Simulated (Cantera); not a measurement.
A Cantera script and what it prints.

```python
import numpy as np
import cantera as ct

gas_names = """
    C CN CO CO2 C2 CCN CNC C2N2 C2O C3 C3O2 C4 C4N2 C5 N NCO NO NO2 NO3 N2 N2O O O2 O3 Si SiC SiC2 SiN
    SiO SiO2 Si2 Si2C Si2N Si3
""".split()
cond_names = """
    C(gr) Si(cr) Si(L) SiC(b) SiO2(Lqz) SiO2(hqz) SiO2(L) Si2N2O(s) Si3N4(a)
""".split()


# ... load() reads the species with a 1 bar reference pressure and builds the phases ...
atoms = {
    'SiC': {'Si': 1, 'C': 1},
    'CO2': {'C': 1, 'O': 2},
    'N2': {'N': 2},
}
top_T = {'C(gr)': 4500, 'SiC(b)': 3050, 'Si2N2O(s)': 2100, 'Si3N4(a)': 2400}  # K; cautious upper limits of use, not melting points


# ... equilibrate(T, P, feed) seeds the gas with the atoms and calls Mixture.equilibrate('TP', solver="vcs", rtol=1e-11, max_steps=5000) ...
results = []
feed = {'SiC': 1, 'CO2': 0.016, 'N2': 420}  # mol
T = 2050  # K
P = 120  # Pa
mix = equilibrate(T, P, feed)
results.append((T, P, feed, dict(zip(mix.species_names, mix.species_moles))))
x = sorted(zip(gas.X, gas.species_names), reverse=True)
print(f"T = {T:g} K  P = {P:g} Pa  gas = {mix.phase_moles(0):.4g} mol")
print("   x: " + "  ".join(f"{s} {v:.3e}" for v, s in x if v > 1e-05))
print("   condensed (mol): " + ("  ".join(f"{mix.phase(i).name} {mix.phase_moles(i):.4g}"
      for i in range(1, mix.n_phases) if mix.phase_moles(i) > 1e-12) or "none"))
```

Result:

```
T = 2050 K  P = 120 Pa  gas = 421 mol
   x: N2 9.976e-01  Si 2.167e-03  SiC2 1.126e-04  CO 7.560e-05  Si2C 3.738e-05  CN 3.077e-05  SiN 1.737e-05
   condensed (mol): C(gr) 0.8581
```

These are equilibrium values from Cantera (NASA tables, ideal gas, pure condensed phases), not measurements of a reactor. The tables' values for SiN are old estimates; treat these amounts as uncertain.
